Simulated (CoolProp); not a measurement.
The fluid at 356.31 K and 11.9 MPa (supercritical) is heated at constant pressure to 440.3 K. The same conditions are run with several fluids, on thermodynamics alone (safety and materials aside).

Model: reference Helmholtz-energy equation of state of each fluid (CF4 (R14): Platzer 1990; methane: Setzmann 1991; R1123: Akasaka 2020; nitrous oxide: Lemmon 2006; dry air: Lemmon 2000), in CoolProp. The equations of Platzer and Polt are older, rougher fits. Blends and air are pseudo-pure fits.

Rank CF4 (R14), methane, R1123, nitrous oxide, dry air by heat (kJ/kg), highest first.

methane (242), R1123 (151), nitrous oxide (139), dry air (92.6), CF4 (R14) (80.1)

```csv
fluid,final density (kg/m³)
CF4 (R14),291
methane,52.7
R1123,371
nitrous oxide,170
dry air,90.3
```
